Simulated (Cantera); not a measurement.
Feed: 1 mol TiN, 0.0094 mol C, 1.3 mol H2, equilibrated at 2175 °C and 39000 Pa.

These are equilibrium values from Cantera (NASA tables, ideal gas, pure condensed phases), not measurements of a reactor. Candidate condensed phases: C, C6H6, C7H8, C8H18, Ti, TiC, TiN; 93 gas species. Mutual solubility and eutectic melting of coexisting phases are not modelled. TiN, TiC: taken at fixed stoichiometry. Condensed phases not in the tables: solid solutions among these carbides, nitrides and lower oxides. Rates play no part.

Base state: H2 0.964, H 0.0313, N2 0.00376, Ti 0.000473, HCN 1.80e-5 (mole fractions); condensed: TiC(s) + TiN(s).

Task: What changes in the equilibrium state with this change: C from 0.0094 to 0.17 mol?

Result: 
```
species        before     after
-----------  --------  --------
H2              0.964     0.909
N2            0.00376    0.0602
H              0.0313    0.0304
Ti           0.000473  0.000118
HCN           1.80e-5  0.000280
HNC           1.98e-6   3.08e-5
TiC(s), mol   0.00937     0.170
TiN(s), mol     0.990     0.830
```
